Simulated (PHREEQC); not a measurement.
Predominance of S at 10 °C: total S 3e-05 mol/kgw, Cl 0.00058, in an inert sodium salt; pH is set by adding NaOH or an inert acid, and the ionic strength runs from 0.10 to 0.23 mol/kgw over the map. No CO2 enters from the air. The second axis is pe, inside the stability field of water, with full redox equilibrium. The run lets Mirabilite, Sulfur precipitate or redissolve, and no other solid. The polysulfide entries of wateq4f.dat were taken out for this run. Each point names the form that holds most of the S.

All values are PHREEQC results (ion-association model, wateq4f.dat), not measurements.

Task: At pe = -10, how does the predominant form change with pH (grid from 11 to 13, step 1)?

Result: HS- at pH 11 to 12; SO4-2 at pH 13.

Phases and species missing from the database can't appear, and slow reactions may keep a real system off this map. Away from 25 °C the constants follow the database's enthalpies or fits; those with neither stay at their 25 °C values. Bromine and chlorine redox is not in the database.
